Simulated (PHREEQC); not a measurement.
Brine (model solution)

Make-up at 25 °C: 3.1 mol/kgw K2CO3 and 0.056 mol/kgw K2SO4. Closed to the air; pH follows from the charge balance.

The numbers come from PHREEQC with the Pitzer model, pitzer.dat.

Task: Give the saturation index SI = log(IAP/K) of Arcanite (K2SO4), Kalicinite (KHCO3), before anything precipitates. Which could form?

Result: Arcanite +0.18; Kalicinite -2.35. Supersaturated: Arcanite. (pH 12.61.)

In brines, pH and single-ion activities rest on the MacInnes convention.

A positive SI says that a solid can form, not how fast.
